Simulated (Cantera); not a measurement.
# Ti(NMe2)4 + N2 (titanium nitride, carbide and oxide coatings)

Charge: 1 mol Ti(NMe2)4, 18 mol N2, equilibrated at 1723.15 K.

Cantera equilibrium calculation (NASA polynomials, part measured and part estimated; ideal gas, pure solids and liquids). Candidate condensed phases: C, C6H6, C7H8, C8H18, Ti, TiC, TiN; 93 gas species. The feed counts by its element totals alone. TiN, TiC: taken at fixed stoichiometry. Condensed phases not in the tables: solid solutions among these carbides, nitrides and lower oxides. Kinetics and transport are ignored.

| P (Pa) | x N2 | x H2 | x H | x HCN | x CH4 | x HNC | x C2H2 (acetylene) | x NH3 | n C(graphite) | n TiC(s) | n TiN(s) |
|---|---|---|---|---|---|---|---|---|---|---|---|
| 10 | 0.621 | 0.366 | 0.0111 | 0.00198 | 1.35e-8 | 6.27e-5 | 3.32e-5 | 6.03e-10 | 6.93 | 1.00 | 0 |
| 28 | 0.622 | 0.369 | 0.00663 | 0.00199 | 3.84e-8 | 6.30e-5 | 3.35e-5 | 1.71e-9 | 6.93 | 1.00 | 0 |
| 77 | 0.623 | 0.371 | 0.00401 | 0.00200 | 1.07e-7 | 6.32e-5 | 3.36e-5 | 4.74e-9 | 6.93 | 1.00 | 0 |
| 220 | 0.623 | 0.372 | 0.00238 | 0.00200 | 3.07e-7 | 6.33e-5 | 3.37e-5 | 1.36e-8 | 6.93 | 1.00 | 0 |
| 600 | 0.624 | 0.373 | 0.00144 | 0.00200 | 8.39e-7 | 6.34e-5 | 3.38e-5 | 3.72e-8 | 6.93 | 1.00 | 0 |
| 1700 | 0.624 | 0.373 | 0.000856 | 0.00200 | 2.38e-6 | 6.35e-5 | 3.38e-5 | 1.06e-7 | 6.93 | 1.00 | 0 |
| 4600 | 0.624 | 0.374 | 0.000520 | 0.00200 | 6.45e-6 | 6.35e-5 | 3.39e-5 | 2.86e-7 | 6.93 | 1.00 | 0 |
| 13000 | 0.624 | 0.374 | 0.000310 | 0.00200 | 1.83e-5 | 6.35e-5 | 3.39e-5 | 8.09e-7 | 6.93 | 1.00 | 0 |
| 36000 | 0.618 | 0.380 | 0.000188 | 0.00201 | 5.22e-5 | 6.37e-5 | 3.44e-5 | 2.28e-6 | 7.93 | 0 | 1.00 |
| 100000 | 0.618 | 0.380 | 0.000113 | 0.00201 | 0.000145 | 6.37e-5 | 3.44e-5 | 6.34e-6 | 7.93 | 0 | 1.00 |
x: gas mole fraction; n: condensed amount in mol.

From 0.000100 bar to 0.130 bar the condensed part is C(graphite) + TiC(s). From 0.360 bar to 1.00 bar the condensed part is C(graphite) + TiN(s).
